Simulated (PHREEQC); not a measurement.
**Alkaline etch or developer with acid rinse or clean: an equilibrium model**

Solution A (0.28 mol/kgw NaOH, 0.00025 mol/kgw H4SiO4 and 0.00014 mol/kgw (CH3)4NCl) is mixed with solution B (0.0048 mol HBr and 0.016 mol MgCl2 per kg of water) at 25 °C; shares are by mass of water, 1 kg in all. O2 is buffered at 0.21 atm. CO2 from the air is kept out. Only these solids could form: Brucite, Chalcedony, Halite.

The series has 11 steps of share of solution B, from 0 to 1.

The numbers come from PHREEQC with the ion-association model, wateq4f.dat.

Question: Which solids form, in which order, and at which step of the series does each first stand?

Answer: Brucite from share of solution B = 0.1 (pH 13.24), last present at share of solution B = 0.9.

Question: Between which two steps does the pH jump most, and from what to what?

Answer: Between share of solution B = 0.9 and 1: from 9.85 to 2.39.

(CH3)4N+ isn't in the database: it is added as a free cation with an ion size of 4 Å.
